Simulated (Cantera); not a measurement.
An isothermal, constant-pressure homogeneous reactor starts with 48.8 % CH₄, 41.0 % H₂O, 10.2 % H₂, at 1350 K and 1.01 bar.

Detailed kinetics in Cantera: GRI-Mech 3.0 (53 species, 325 reactions).

x: mole fraction; the columns are a selection and need not sum to one.

```tsv
t (s)	x CH₄	x H₂O	x H₂	x H₂O₂	x CH₂CO
0.000300	0.488	0.410	0.102	<1e-12	<1e-12
0.000668	0.488	0.410	0.102	<1e-12	<1e-12
0.00149	0.488	0.410	0.102	<1e-12	<1e-12
0.00331	0.488	0.410	0.102	<1e-12	<1e-12
0.00737	0.488	0.410	0.103	<1e-12	<1e-12
0.0164	0.487	0.410	0.103	<1e-12	1.34e-11
0.0366	0.487	0.410	0.103	<1e-12	3.39e-10
0.0814	0.485	0.409	0.104	<1e-12	(withheld)
0.181	0.482	0.409	0.107	<1e-12	(withheld)
0.403	0.474	0.407	0.113	<1e-12	(withheld)
0.898	0.458	0.403	0.129	<1e-12	(withheld)
2.00	0.425	0.394	0.159	<1e-12	(withheld)
```

Q: Some entries are withheld; supply them.

A: 
- 0.0814, x CH₂CO: 7.18e-9
- 0.181, x CH₂CO: 8.42e-8
- 0.403, x CH₂CO: 4.98e-7
- 0.898, x CH₂CO: 1.71e-6
- 2.00, x CH₂CO: 3.87e-6
